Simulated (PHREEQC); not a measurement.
Predominance of Mn at 25 °C: total Mn 0.002 mol/kgw, in an inert sodium salt; pH is set by adding NaOH or an inert acid, and the ionic strength runs from 0.020 to 0.16 mol/kgw over the map. No CO2 enters from the air. The second axis is pe, inside the stability field of water, with full redox equilibrium. Only these solids could form: Pyrochroite, Pyrolusite, Manganite, Hausmannite, Bixbyite.  Each point names the form that holds most of the Mn.

All values are PHREEQC results (ion-association model, wateq4f.dat), not measurements.

Problem. At pe = -4, how does the predominant form change with pH (grid from 5 to 13, step 1)?

Solution. Mn+2 at pH 5 to 9; Pyrochroite (solid) at pH 10 to 11; Hausmannite (solid) at pH 12 to 13.

Problem. At pe = -1, how does the predominant form change with pH (grid from 2 to 13, step 1)?

Solution. Mn+2 at pH 2 to 9; Hausmannite (solid) at pH 10 to 13.

Phases and species missing from the database can't appear, and slow reactions may keep a real system off this map.
